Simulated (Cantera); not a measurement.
## Reactions in the system H-O-Zr

Cantera with NASA thermochemical tables; ideal gases at 1 bar, condensed phases pure. Values are per mole of reaction as written; species without (g) are pure solids or liquids, kept so even where they would boil at 1 bar.

H2O2(g) + Zr ⇌ ZrO2 + H2(g)

```tsv
T (K)	ΔH° (kJ)	ΔS° (J/K)	ΔG° (kJ)	log10 K
1873	-938.5	-63.4	-819.8	22.86
1923	-938.4	-63.3	-816.6	22.18
1973	-938.4	-63.3	-813.5	21.54
2023	-938.4	-63.3	-810.3	20.92
2073	-938.4	-63.3	-807.1	20.34
```
